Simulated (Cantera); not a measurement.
Charge: 1 mol Si, 3.2 mol HBr, 0.26 mol H₂, held at 1000 Pa.

These are equilibrium values from Cantera (NASA tables, ideal gas, pure condensed phases), not measurements of a reactor. Candidate condensed phases: Br₂, Si; 19 gas species. Equilibrium is a limit: real reactors are often held back by kinetics, nucleation or transport.

What share of the Si ends up in condensed phases as a function of T (°C), at 475, 550, 625, 700, 775, 850, 925, 1000, 1075, 1150?


```csv
T (°C),Si condensed (%),as
475,19.8,Si(s)
550,20.3,Si(s)
625,21.3,Si(s)
700,22.5,Si(s)
775,23.2,Si(s)
850,21.4,Si(s)
925,14.4,Si(s)
1000,2.5,Si(s)
1075,0.0,-
1150,0.0,-
```
